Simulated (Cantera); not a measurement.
Input: 1 mol Si, 0.96 mol NH3, 22 mol CO, at 1.10 mbar.

Cantera equilibrium calculation (NASA polynomials, part measured and part estimated; ideal gas, pure solids and liquids). Candidate condensed phases: C, C6H6, C7H8, C8H18, H2O, Si, SiC, SiO2, Si2N2O, Si3N4; 151 gas species. The tables hold silica as quartz up to 1696 K and as liquid above; real silica turns to tridymite and cristobalite and melts near 1996 K. Rates play no part.

At 1173 K, list the 4 most abundant gas species with their mole fractions, and the condensed phases.

CO 0.912, H2 0.0657, N2 0.0219, CO2 2.55e-5. Condensed: C(graphite) + SiO2(β-quartz).
